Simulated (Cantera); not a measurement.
Stirred combustor or abatement burner

A perfectly stirred reactor is fed with 6.25 % C2H6, 25.0 % O2, 68.8 % N2, at 101000 Pa; it is adiabatic with a 650 K inlet, and is followed from long to short residence time, starting on the burning branch (τ in s: 0.045, 0.016, 0.0055, 0.0019, 0.00067, 0.00024, 8.2e-05, 2.9e-05, 1e-05).

Detailed kinetics in Cantera: GRI-Mech 3.0 (53 species, 325 reactions).

```
τ (s)    T (K)    x C2H6    x O2      x NO    x N2O     x H2
-------  -----  --------  ------  --------  -------  -------
0.045     2518   1.27e-7  0.0358   0.00725  4.46e-7  0.00596
0.016     2511   3.55e-7  0.0370   0.00545  4.28e-7  0.00620
0.0055    2488   1.03e-6  0.0391   0.00310  3.76e-7  0.00684
0.0019    2432   2.96e-6  0.0420   0.00132  2.95e-7  0.00825
0.00067   2346   8.31e-6  0.0454  0.000476  2.25e-7   0.0104
0.00024   2250   2.30e-5  0.0491  0.000177  1.82e-7   0.0125
8.2e-5    2153   7.11e-5  0.0546   7.39e-5  1.55e-7   0.0142
2.9e-5    2043  0.000282  0.0671   3.35e-5  1.22e-7   0.0159
1.0e-5     650    0.0625   0.250    <1e-12   <1e-12   <1e-12
```
x: mole fraction; the columns are a selection and need not sum to one.
